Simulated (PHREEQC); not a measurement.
A made-up water analysis in mg/kgw, 17 °C, pH 1.98:

| constituent | mg/kgw |
|---|---|
| Na | 2450 |
| K | 228 |
| Ca | 82.2 |
| Mg | 189 |
| Cl | 1460 |
| S(6) as SO4 | 5460 |
| Sr | 14.4 |
| B | 13.3 |

Valence states are taken as typed.

Model: Pitzer model, pitzer.dat, run in PHREEQC.

Question: The ionic strength comes out as 0.201 mol/kgw. What activity coefficients do H+, Cl-, Ca+2, SO4-2, HSO4- get?

Answer: H+ 0.71, Cl- 0.72, Ca+2 0.20, SO4-2 0.23, HSO4- 0.73. Single-ion values are on the MacInnes scale.

Precipitation was switched off in this run. Saturation is exceeded, for instance for Celestite; the values hold only as long as no solid forms.
